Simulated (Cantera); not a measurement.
A closed system holds: 1 mol CH3OH, 0.033 mol NH3, 55 mol H2, equilibrated at 1575 K and 0.100 bar.

These are equilibrium values from Cantera (NASA tables, ideal gas, pure condensed phases), not measurements of a reactor. Candidate condensed phases: C, C6H6, C7H8, C8H18, H2O; 136 gas species. Equilibrium is a limit: real reactors are often held back by kinetics, nucleation or transport.

### Question
What is the equilibrium state?

### Answer
```
Property                                   Result
--------------------------------------  ---------
x(H2)                                       0.982
x(CO)                                      0.0172
x(N2)                                    0.000283
x(H)                                     0.000130
x(H2O)                                    1.90e-5
x(CH4)                                    1.60e-5
x(HCN)                                    2.66e-6
gas amount                              58.07 mol
log10 activity of C(graphite) (absent)      -1.04
```
